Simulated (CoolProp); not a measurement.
The fluid at 293.15 K and 4.71 MPa is throttled through a valve to 2.75 MPa with no heat exchange. The same conditions are run with several fluids, on thermodynamics alone (safety and materials aside).

The numbers come from the reference Helmholtz-energy equation of state of each fluid (R407C: Lemmon 2003; R124: de Vries 1995; R1123: Akasaka 2020; dodecamethylcyclohexasiloxane (D6): Colonna 2008; R134a: Tillner-Roth 1994) in CoolProp. Blends and air are pseudo-pure fits.

| fluid | temperature change (K) | final density (kg/m³) |
|---|---|---|
| R407C | +0.0 | 1170 |
| R124 | +0.4 | ? |
| R1123 | ? | 1040 |
| dodecamethylcyclohexasiloxane (D6) | +0.9 | 979 |
| R134a | ? | 1240 |

### Question
Fill in the missing entries.

### Answer

- R124, final density (kg/m³): 1380
- R1123, temperature change (K): -0.6
- R134a, temperature change (K): +0.2
